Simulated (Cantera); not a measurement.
Input (Python, Cantera) and output of one run.

```python
import numpy as np
import cantera as ct

gas_names = """
    O2 CL2
""".split()
cond_names = """
    Mg(L) MgCL2(L) MgO(s)
""".split()


# ... load() reads the species with a 1 bar reference pressure and builds the phases ...
species = {s.name: s for s in load("nasa_gas.yaml", gas_names) + load("nasa_condensed.yaml", cond_names)}
T = 1175
g = {n: (s.thermo.h(T) - T * s.thermo.s(T)) / (ct.gas_constant * T * np.log(10)) for n, s in species.items()}
valid = cond_names  # the entries whose range holds T


def stable(la, lb):
    # potentials (over RT ln 10) of the two non-metals from log10 p(O2) and log10 p(CL2) in bar
    mu = {}
    mu["O"] = (g["O2"] + la) / 2
    mu["Cl"] = (g["CL2"] + lb) / 2
    cost = {}
    for n in valid:
        c = species[n].composition
        cost[n] = (g[n] - sum(c.get(e, 0) * m for e, m in mu.items())) / c["Mg"]
    return min(cost, key=cost.get)


results = []
for lb in [0, -2.1, -4.2, -6.4, -8.5, -10.6, -12.8, -14.9, -17]:
    row = [stable(la, lb) for la in [-29, -27.4, -25.8, -24.2, -22.6, -20.9, -19.3, -17.7, -16.1, -14.5, -12.9, -11.3, -9.7, -8.1, -6.4, -4.8, -3.2, -1.6, 0]]
    results.append(row)
    print(f"{lb:6.1f}  " + " ".join(f"{valid.index(n):x}" for n in row))
print("key: " + ", ".join(f"{i:x} {n}" for i, n in enumerate(valid)))
```

Output:

```
   0.0  1 1 1 1 1 1 1 1 1 1 1 1 1 1 1 1 1 1 2
  -2.1  1 1 1 1 1 1 1 1 1 1 1 1 1 1 1 2 2 2 2
  -4.2  1 1 1 1 1 1 1 1 1 1 1 1 1 2 2 2 2 2 2
  -6.4  1 1 1 1 1 1 1 1 1 1 2 2 2 2 2 2 2 2 2
  -8.5  1 1 1 1 1 1 1 2 2 2 2 2 2 2 2 2 2 2 2
 -10.6  1 1 1 1 1 2 2 2 2 2 2 2 2 2 2 2 2 2 2
 -12.8  1 1 2 2 2 2 2 2 2 2 2 2 2 2 2 2 2 2 2
 -14.9  2 2 2 2 2 2 2 2 2 2 2 2 2 2 2 2 2 2 2
 -17.0  2 2 2 2 2 2 2 2 2 2 2 2 2 2 2 2 2 2 2
key: 0 Mg(L), 1 MgCL2(L), 2 MgO(s)
```

Standard-state values (1 bar) from the NASA 1993 polynomials, evaluated with Cantera. Not in the tables: oxide halides.
